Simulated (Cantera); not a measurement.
An adiabatic, constant-pressure homogeneous reactor starts with C₂H₄ : O₂ : N₂ = 1 : 2.73 : 10.3 (molar parts), equivalence ratio 1.1, at 1750 K and 9.87 atm. Integrator tolerance rtol = 1e-08.

Model: GRI-Mech 3.0 (53 species, 325 reactions), integrated in Cantera. GRI-Mech 3.0 was tuned for natural gas; its chemistry of ethylene as a main component is partial and can be far from experiment. Above 3000 K some thermodynamic fits are extrapolated.

Problem. What does this change do: constant volume in place of constant pressure?

Solution. 
```json
[
 {"quantity": "time of steepest temperature rise", "before": "1.82 µs", "after": "1.66 µs"},
 {"quantity": "temperature at 5.00 s", "before": "3118 K", "after": "3328 K"},
 {"quantity": "equilibrium temperature", "before": "3118 K", "after": "3328 K"},
 {"quantity": "x(C₂H₄) at 5.00 s", "before": "<1e-12 (gas-phase equilibrium <1e-12)", "after": "<1e-12 (gas-phase equilibrium <1e-12)"},
 {"quantity": "x(O₂) at 5.00 s", "before": "0.0153 (gas-phase equilibrium 0.0153)", "after": "0.0168 (gas-phase equilibrium 0.0168)"},
 {"quantity": "x(C₂H) at 5.00 s", "before": "<1e-12 (gas-phase equilibrium <1e-12)", "after": "<1e-12 (gas-phase equilibrium <1e-12)"},
 {"quantity": "x(HO₂) at 5.00 s", "before": "1.31e-5 (gas-phase equilibrium 1.31e-5)", "after": "2.25e-5 (gas-phase equilibrium 2.25e-5)"},
 {"quantity": "x(H₂O) at 5.00 s", "before": "0.102 (gas-phase equilibrium 0.102)", "after": "0.0944 (gas-phase equilibrium 0.0944)"},
 {"quantity": "x(CO₂) at 5.00 s", "before": "0.0584 (gas-phase equilibrium 0.0584)", "after": "0.0496 (gas-phase equilibrium 0.0496)"}
]
```
